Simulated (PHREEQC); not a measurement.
Part of a PHREEQC output (ion-association model, wateq4f.dat) (species under 1e-09 mol/kgw left out):

```
Initial solution 1.

-----------------------------Solution composition------------------------------

	Elements           Molality       Moles

	Ag                9.700e-04   9.700e-04
	F                 2.597e-02   2.597e-02

----------------------------Description of solution----------------------------

                                       pH  =   2.481      Charge balance
                                       pe  =   4.000
                        Activity of water  =   1.000
                 Ionic strength (mol/kgw)  =   4.490e-03
                       Mass of water (kg)  =   1.000e+00
                 Total alkalinity (eq/kg)  =  -2.500e-02
                       Temperature (°C)  =  25.00
                  Electrical balance (eq)  =  -2.846e-16
 Percent error, 100*(Cat-|An|)/(Cat+|An|)  =  -0.00
                               Iterations  =   8
                                  Total H  = 1.110374e+02
                                  Total O  = 5.550622e+01

----------------------------Distribution of species----------------------------

                                               Log       Log       Log    mole V
   Species          Molality    Activity  Molality  Activity     Gamma  cm³/mol

   H+              3.528e-03   3.303e-03    -2.453    -2.481    -0.029      0.00
   H2O             5.551e+01   9.995e-01     1.744    -0.000     0.000     18.07
Ag            9.700e-04
   Ag+             9.620e-04   8.951e-04    -3.017    -3.048    -0.031     (0)
   AgF             7.960e-06   7.969e-06    -5.099    -5.099     0.000     (0)
F             2.597e-02
   HF              1.923e-02   1.925e-02    -1.716    -1.715     0.000     (0)
   F-              4.181e-03   3.886e-03    -2.379    -2.410    -0.032     (0)
   H2F2            9.650e-04   9.660e-04    -3.015    -3.015     0.000     (0)
   HF2-            3.089e-04   2.871e-04    -3.510    -3.542    -0.032     (0)
   AgF             7.960e-06   7.969e-06    -5.099    -5.099     0.000     (0)

------------------------------Saturation indices-------------------------------

  Phase               SI** log IAP   log K(298 K,   1 atm)

  Ag2O            -13.71     -1.13   12.58  Ag2O
  AgF:4H2O         -6.01     -5.46    0.55  AgF:4H2O
  AgMetal           6.46     -7.05  -13.51  Ag
  H2(g)           -12.96    -16.11   -3.15  H2
  H2O(g)           -1.51     -0.00    1.51  H2O
  O2(g)           -57.26    -60.16   -2.89  O2

**For a gas, SI = log10(fugacity). Fugacity = pressure * phi / 1 atm.
  For ideal gases, phi = 1.
```

What share of the F does its main species hold, and what mean charge does dissolved F carry?

HF holds 74 % of the F; over all its species the charge per F is -0.17.

Precipitation was switched off in this run. wateq4f.dat counts part of the HF as a dimer, H2F2, which phreeqc.dat doesn't know; its constant is uncertain. Rows of some solids may be left out of the saturation table. The pe isn't typed and stays at its default of 4, so the indices of metals, sulfur and redox gases mean little.
